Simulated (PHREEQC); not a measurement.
Part of a PHREEQC output (ion-association model, phreeqc.dat) (species under 1e-09 mol/kgw left out):

```
Initial solution 1.

-----------------------------Solution composition------------------------------

	Elements           Molality       Moles

	Br                2.450e-02   2.450e-02
	S(6)              4.150e-03   4.150e-03
	Zn                4.150e-03   4.150e-03

----------------------------Description of solution----------------------------

                                       pH  =   1.715      Charge balance
                                       pe  =   4.000
    Specific Conductance (µS/cm,  37°C)  = 11745
                        Density (g/cm³)  =   0.99532
                               Volume (L)  =   1.00736
                        Activity of water  =   0.999
                 Ionic strength (mol/kgw)  =   3.509e-02
                       Mass of water (kg)  =   1.000e+00
                 Total alkalinity (eq/kg)  =  -2.450e-02
                       Temperature (°C)  =  37.00
                  Electrical balance (eq)  =  -1.376e-16
 Percent error, 100*(Cat-|An|)/(Cat+|An|)  =  -0.00
                               Iterations  =   9
                                  Total H  = 1.110369e+02
                                  Total O  = 5.552282e+01

----------------------------Distribution of species----------------------------

                                               Log       Log       Log    mole V
   Species          Molality    Activity  Molality  Activity     Gamma  cm³/mol

   H+              2.225e-02   1.926e-02    -1.653    -1.715    -0.063      0.00
   H2O             5.551e+01   9.991e-01     1.744    -0.000     0.000     18.14
Br            2.450e-02
   Br-             2.449e-02   2.026e-02    -1.611    -1.693    -0.082     25.11
   ZnBr+           1.205e-05   1.010e-05    -4.919    -4.996    -0.077     (0)
   ZnBr2           8.078e-08   8.144e-08    -7.093    -7.089     0.004     (0)
S(6)          4.150e-03
   HSO4-           2.248e-03   1.884e-03    -2.648    -2.725    -0.077     41.06
   SO4-2           1.525e-03   7.650e-04    -2.817    -3.116    -0.300     16.27
   ZnSO4           3.684e-04   3.714e-04    -3.434    -3.430     0.004     20.08
   Zn(SO4)2-2      4.284e-06   2.113e-06    -5.368    -5.675    -0.307     -3.71
Zn            4.150e-03
   Zn+2            3.765e-03   1.895e-03    -2.424    -2.722    -0.298    -25.64
   ZnSO4           3.684e-04   3.714e-04    -3.434    -3.430     0.004     20.08
   ZnBr+           1.205e-05   1.010e-05    -4.919    -4.996    -0.077     (0)
   Zn(SO4)2-2      4.284e-06   2.113e-06    -5.368    -5.675    -0.307     -3.71
   ZnBr2           8.078e-08   8.144e-08    -7.093    -7.089     0.004     (0)

------------------------------Saturation indices-------------------------------

  Phase               SI** log IAP   log K(310 K,   1 atm)

  H2(g)           -11.51    -14.63   -3.12  H2
  H2O(g)           -1.21     -0.00    1.21  H2O
  O2(g)           -56.43    -59.40   -2.97  O2
  Zn(OH)2(e)      -10.79      0.71   11.50  Zn(OH)2

**For a gas, SI = log10(fugacity). Fugacity = pressure * phi / 1 atm.
  For ideal gases, phi = 1.
```

Task: What share of the Zn does its main species hold, and what mean charge does dissolved Zn carry?

Result: Zn+2 holds 91 % of the Zn; over all its species the charge per Zn is 1.82.

No solid was allowed to form. Complexes and solids missing from the database can't appear. Away from 25 °C the constants follow the database's enthalpies or fits; those with neither stay at their 25 °C values. Rows of some solids may be left out of the saturation table. The pe isn't typed and stays at its default of 4, so the indices of metals, sulfur and redox gases mean little. Solids whose constants lack an enthalpy keep their 25 °C log K in the table.
